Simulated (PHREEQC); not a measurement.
Acid mine or pickling water: an equilibrium model

Model water analysis in mg/kgw, 15 °C, pH 2.15, pe 11.2: Na 63.8; K 0.332; Ca 728; Mg 14.5; Cl 37.3; S(6) as SO4 3200; Cu(2) 0.662; Fe(3) 313; Mn(2) 0.706; N(5) as NO3 0.987.

Valence states are taken as typed.

The numbers come from PHREEQC with the ion-association model, phreeqc.dat.

Question: Give the saturation index SI = log(IAP/K) of Gypsum (CaSO4:2H2O), Goethite (FeOOH), Hematite (Fe2O3), Jarosite-K (KFe3(SO4)2(OH)6), before anything precipitates. Which could form?

Answer: Gypsum +0.14; Goethite +2.86; Hematite +7.68; Jarosite-K -0.87. Supersaturated: Gypsum, Goethite, Hematite. (pH 2.15.)
